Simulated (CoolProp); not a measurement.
A single-stage vapour-compression cycle with the fluid: evaporating at 270.15 K (dew point), condensing at 318.15 K (bubble point), superheat 2 K, subcooling 2 K, compressor efficiency 0.75, no pressure losses. The same conditions are run with several fluids, on thermodynamics alone (safety and materials aside).

Model: reference Helmholtz-energy equation of state of each fluid (hydrogen sulfide: Lemmon 2006; R365MFC: Lemmon 2016; isopentane: Lemmon 2006; fluoroethane (R161): Wu 2012; R1132(E): Akasaka 2024; R22: Kamei 1995), in CoolProp.

| fluid | cooling COP | pressure ratio | discharge temperature (K) | refrigerating effect (kJ/kg) | volumetric capacity (kJ/m³) |
|---|---|---|---|---|---|
| hydrogen sulfide | 3.30 | 3.38 | 393.4 | 368 | 5850 |
| R365MFC | 3.45 | 7.58 | 318.4 | 146 | 154 |
| isopentane | 3.50 | (withheld) | (withheld) | 265 | 261 |
| fluoroethane (R161) | 3.38 | (withheld) | 351.2 | (withheld) | 2590 |
| R1132(E) | 3.08 | (withheld) | 348.7 | (withheld) | 4120 |
| R22 | 3.33 | (withheld) | 354.5 | 152 | 2900 |

### Question
Complete the blanks.

### Answer

- isopentane, pressure ratio: 5.84
- isopentane, discharge temperature (K): 321.9
- fluoroethane (R161), pressure ratio: 3.90
- fluoroethane (R161), refrigerating effect (kJ/kg): 281
- R1132(E), pressure ratio: 3.63
- R1132(E), refrigerating effect (kJ/kg): 171
- R22, pressure ratio: 3.83
